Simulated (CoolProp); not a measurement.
A single-stage vapour-compression cycle with the fluid: evaporating at 278.15 K (dew point), condensing at 321.15 K (bubble point), superheat 0 K, subcooling 8 K, compressor efficiency 0.7, no pressure losses. The same conditions are run with several fluids, on thermodynamics alone (safety and materials aside).

Model: reference Helmholtz-energy equation of state of each fluid (n-butane: Bücker 2006; R365MFC: Lemmon 2016; R125: Lemmon 2005; C3F8 (R218): Lemmon 2006; cyclopentane: Gedanitz 2015; diethyl ether: Thol 2014), in CoolProp.

| fluid | cooling COP | pressure ratio | discharge temperature (K) | refrigerating effect (kJ/kg) | volumetric capacity (kJ/m³) |
|---|---|---|---|---|---|
| n-butane | 3.99 | 3.79 | 327.7 | 296 | 969 |
| R365MFC | 4.00 | 5.65 | 321.1 | 156 | 239 |
| R125 | 3.31 | 3.10 | 330.1 | 81.4 | 4010 |
| C3F8 (R218) | 3.06 | 3.18 | 321.2 | 46.9 | 2190 |
| cyclopentane | 4.20 | 5.39 | 347.5 | 357 | 197 |
| diethyl ether | 4.05 | 5.14 | 326.8 | 301 | 307 |

The compression ends wet for: R365MFC; C3F8 (R218).
